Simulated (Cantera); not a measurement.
An adiabatic, constant-volume homogeneous reactor starts with C2H4 : O2 : N2 = 1 : 1.3 : 4.9 (molar parts), equivalence ratio 2.3, at 1223 K and 1000000 Pa. Integrator tolerance rtol = 1e-08.

Detailed kinetics in Cantera: GRI-Mech 3.0 (53 species, 325 reactions). GRI-Mech 3.0 was tuned for natural gas; its chemistry of ethylene as a main component is partial and can be far from experiment.

Task: What does this change do: initial temperature 1223 to 1048 K?

Result: 
```csv
quantity,before,after
time of steepest temperature rise,0.522 ms,28.9 ms
temperature at 2.00 s,2864 K,2728 K
equilibrium temperature,2864 K,2728 K
x(C2H4) at 2.00 s,<1e-12 (gas-phase equilibrium <1e-12),<1e-12 (gas-phase equilibrium <1e-12)
x(O2) at 2.00 s,3.14e-6 (gas-phase equilibrium 3.14e-6),9.68e-7 (gas-phase equilibrium 9.68e-7)
x(NO) at 2.00 s,0.000130 (gas-phase equilibrium 0.000130),5.97e-5 (gas-phase equilibrium 5.97e-5)
x(NO2) at 2.00 s,1.73e-9 (gas-phase equilibrium 1.73e-9),5.20e-10 (gas-phase equilibrium 5.20e-10)
x(CH2CO) at 2.00 s,9.25e-11 (gas-phase equilibrium 1.01e-10),1.32e-10 (gas-phase equilibrium 1.45e-10)
x(CH2O) at 2.00 s,4.09e-7 (gas-phase equilibrium 4.09e-7),4.58e-7 (gas-phase equilibrium 4.58e-7)
x(N2O) at 2.00 s,3.28e-8 (gas-phase equilibrium 3.28e-8),1.58e-8 (gas-phase equilibrium 1.58e-8)
```

Task: What does this change do: initial temperature 1223 to 1500 K?

Result: 
```csv
quantity,before,after
time of steepest temperature rise,0.522 ms,4.91 µs
temperature at 2.00 s,2864 K,3065 K
equilibrium temperature,2864 K,3065 K
x(C2H4) at 2.00 s,<1e-12 (gas-phase equilibrium <1e-12),<1e-12 (gas-phase equilibrium <1e-12)
x(O2) at 2.00 s,3.14e-6 (gas-phase equilibrium 3.14e-6),1.45e-5 (gas-phase equilibrium 1.45e-5)
x(NO) at 2.00 s,0.000130 (gas-phase equilibrium 0.000130),0.000358 (gas-phase equilibrium 0.000358)
x(NO2) at 2.00 s,1.73e-9 (gas-phase equilibrium 1.73e-9),8.28e-9 (gas-phase equilibrium 8.28e-9)
x(CH2CO) at 2.00 s,9.25e-11 (gas-phase equilibrium 1.01e-10),5.88e-11 (gas-phase equilibrium 6.37e-11)
x(CH2O) at 2.00 s,4.09e-7 (gas-phase equilibrium 4.09e-7),3.51e-7 (gas-phase equilibrium 3.51e-7)
x(N2O) at 2.00 s,3.28e-8 (gas-phase equilibrium 3.28e-8),8.54e-8 (gas-phase equilibrium 8.54e-8)
```
Above 3000 K some thermodynamic fits are extrapolated.
